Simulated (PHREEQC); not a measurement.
Synthetic water in mg/L, 25 °C, pH 6.56, pe 12.3:

| constituent | mg/L |
|---|---|
| Na | 0.171 |
| K | 2.46e-05 |
| Ca | 0.116 |
| Mg | 0.0341 |
| Cl | 0.0766 |
| S(6) as SO4 | 0.427 |
| Alkalinity as HCO3 | 0.352 |
| Cd | 0.00141 |
| Sr | 0.00766 |

Valence states are taken as typed.

Equilibrium calculation in PHREEQC: ion-association model, wateq4f.dat.

Give the saturation index SI = log(IAP/K) of Celestite (SrSO4), Otavite (CdCO3), before anything precipitates. Which could form?

Celestite -5.80; Otavite -4.81. All of them are undersaturated. (pH 6.56.)

A positive SI says that a solid can form, not how fast.
